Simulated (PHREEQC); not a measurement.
Predominance of Ca at 25 °C: total Ca 9e-08 mol/kgw, in an inert sodium salt; pH is set by adding NaOH or an inert acid, and the ionic strength runs from 0.010 to 0.63 mol/kgw over the map. No CO2 enters from the air. The second axis is log10 of total P in mol/kgw; Ca is present as Ca, under 0.21 atm of O2. The run lets Portlandite, Hydroxyapatite precipitate or redissolve, and no other solid.  Each point names the form that holds most of the Ca.

Equilibrium calculation in PHREEQC: ion-association model, wateq4f.dat.

```
log total P | pH from 1 to 13 in steps of 0.75
  -1.2 | a a a a a a a a c c b b b b b b b
 -1.62 | a a a a a a a a c c c b b b b b b
 -2.03 | a a a a a a a a a a c b b b b b b
 -2.45 | a a a a a a a a a a a b b b b b b
 -2.87 | a a a a a a a a a a a b b b b b b
 -3.28 | a a a a a a a a a a a a b b b b b
  -3.7 | a a a a a a a a a a a a b b b b b
 -4.12 | a a a a a a a a a a a a a b b b b
 -4.53 | a a a a a a a a a a a a a a b b b
 -4.95 | a a a a a a a a a a a a a a b b b
 -5.37 | a a a a a a a a a a a a a a a b a
 -5.78 | a a a a a a a a a a a a a a a a a
  -6.2 | a a a a a a a a a a a a a a a a a
```

Key: a = Ca+2, b = CaPO4-, c = CaHPO4 (aq).

Phases and species missing from the database can't appear, and slow reactions may keep a real system off this map. H3PO4, which wateq4f.dat lacks, is added to it with the constant of phreeqc.dat.
